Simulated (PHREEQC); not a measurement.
Part of a PHREEQC output (ion-association model, phreeqc.dat) (species under 1e-09 mol/kgw left out):

```
Initial solution 1.

-----------------------------Solution composition------------------------------

	Elements           Molality       Moles

	Cl                1.200e-03   1.200e-03
	Fe(2)             6.000e-04   6.000e-04
	S(-2)             5.000e-04   5.000e-04

----------------------------Description of solution----------------------------

                                       pH  =   4.717      Charge balance
                                       pe  =   4.000
    Specific Conductance (µS/cm,  40°C)  = 211
                        Density (g/cm³)  =   0.99228
                               Volume (L)  =   1.00788
                        Activity of water  =   1.000
                 Ionic strength (mol/kgw)  =   1.795e-03
                       Mass of water (kg)  =   1.000e+00
                 Total alkalinity (eq/kg)  =   1.253e-19
                       Temperature (°C)  =  40.00
                  Electrical balance (eq)  =   3.592e-19
 Percent error, 100*(Cat-|An|)/(Cat+|An|)  =   0.00
                               Iterations  =   8
                                  Total H  = 1.110134e+02
                                  Total O  = 5.550622e+01

----------------------------Distribution of species----------------------------

                                               Log       Log       Log    mole V
   Species          Molality    Activity  Molality  Activity     Gamma  cm³/mol

   H+              2.006e-05   1.917e-05    -4.698    -4.717    -0.020      0.00
   OH-             1.604e-09   1.527e-09    -8.795    -8.816    -0.021     -3.77
   H2O             5.551e+01   1.000e+00     1.744    -0.000     0.000     18.16
Cl            1.200e-03
   Cl-             1.199e-03   1.142e-03    -2.921    -2.942    -0.021     18.30
   FeCl+           8.105e-07   7.722e-07    -6.091    -6.112    -0.021     (0)
Fe(2)         6.000e-04
   Fe+2            5.914e-04   4.897e-04    -3.228    -3.310    -0.082    -21.36
   Fe(HS)2         7.793e-06   7.796e-06    -5.108    -5.108     0.000     (0)
   FeCl+           8.105e-07   7.722e-07    -6.091    -6.112    -0.021     (0)
   FeOH+           2.463e-08   2.348e-08    -7.609    -7.629    -0.021     (0)
   Fe(HS)3-        3.766e-09   3.588e-09    -8.424    -8.445    -0.021     (0)
S(-2)         5.000e-04
   H2S             4.800e-04   4.802e-04    -3.319    -3.319     0.000     37.21
   Fe(HS)2         7.793e-06   7.796e-06    -5.108    -5.108     0.000     (0)
   HS-             4.438e-06   4.226e-06    -5.353    -5.374    -0.021     21.06
   Fe(HS)3-        3.766e-09   3.588e-09    -8.424    -8.445    -0.021     (0)

------------------------------Saturation indices-------------------------------

  Phase               SI** log IAP   log K(313 K,   1 atm)

  FeS(ppt)         -0.05     -3.97   -3.92  FeS
  H2(g)           -17.52    -20.65   -3.13  H2
  H2O(g)           -1.14     -0.00    1.14  H2O
  H2S(g)           -2.13    -10.09   -7.96  H2S
  Mackinawite       0.68     -3.97   -4.65  FeS
  O2(g)           -43.49    -46.48   -2.98  O2
  Pyrite           21.46      3.38  -18.08  FeS2
  Sulfur            9.57     14.12    4.55  S

**For a gas, SI = log10(fugacity). Fugacity = pressure * phi / 1 atm.
  For ideal gases, phi = 1.
```

What share of the S does its main species hold, and what mean charge does dissolved S carry?

H2S holds 96 % of the S; over all its species the charge per S is -0.01.

This is a speciation only: nothing precipitates in the calculation. Complexes and solids missing from the database can't appear. Away from 25 °C the constants follow the database's enthalpies or fits; those with neither stay at their 25 °C values. Rows of some solids may be left out of the saturation table. The pe isn't typed and stays at its default of 4, so the indices of metals, sulfur and redox gases mean little. Solids whose constants lack an enthalpy keep their 25 °C log K in the table.
